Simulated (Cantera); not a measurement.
Standard-state values (1 bar) from the NASA 1993 polynomials, evaluated with Cantera. Values are per mole of reaction as written; species without (g) are pure solids or liquids, kept so even where they would boil at 1 bar. VN: taken at fixed stoichiometry.

3 VN + 9 OH(g) = 3 NH3(g) + 3 VO2(g) + O3(g)

| T (K) | ΔH° (kJ) | ΔS° (J/K) | ΔG° (kJ) | log10 K |
|---|---|---|---|---|
| 300 | -396.8 | -153.0 | -350.9 | 61.09 |
| 1473 | ___ | ___ | ___ | ___ |
| 1498 | -467.3 | -261.1 | -76.2 | 2.66 |
| 1523 | -468.5 | -261.9 | -69.7 | 2.39 |
| 1548 | -469.7 | -262.6 | -63.1 | 2.13 |
| 1573 | ___ | ___ | ___ | ___ |
| 1598 | -472.0 | -264.1 | -50.0 | 1.63 |
| 1623 | -473.2 | -264.9 | -43.3 | 1.40 |
| 1648 | ___ | ___ | ___ | ___ |
| 1673 | -475.6 | -266.3 | -30.1 | 0.94 |
| 1698 | -476.7 | -267.0 | -23.4 | 0.72 |

Problem. Some entries are withheld; supply them.

Solution. 
- 1473, ΔH° (kJ): -466.2
- 1473, ΔS° (J/K): -260.3
- 1473, ΔG° (kJ): -82.7
- 1473, log10 K: 2.93
- 1573, ΔH° (kJ): -470.9
- 1573, ΔS° (J/K): -263.4
- 1573, ΔG° (kJ): -56.6
- 1573, log10 K: 1.88
- 1648, ΔH° (kJ): -474.4
- 1648, ΔS° (J/K): -265.6
- 1648, ΔG° (kJ): -36.7
- 1648, log10 K: 1.16
